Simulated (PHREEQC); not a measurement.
A solution holds 0.008 mol NH4HF2, 0.000155 mol (NH4)2SiF6 and 0.055 mol H3PO4 per kg of water, at 69 °C. It is in equilibrium with CO2 at log p = -2 (atm). Otherwise closed; pH follows from the charge balance.

The numbers come from PHREEQC with the ion-association model, phreeqc.dat.

The ionic strength comes out as 0.0195 mol/kgw. What activity coefficients do H2PO4-, NH4+, HF2-, SiF6-2, H+ get?

H2PO4- 0.87, NH4+ 0.85, HF2- 0.86, SiF6-2 0.56, H+ 0.88.

This is a speciation only: nothing precipitates in the calculation. Constants without temperature data keep their 25 °C values here. SiF6-2 is the database's only silicon fluoride.
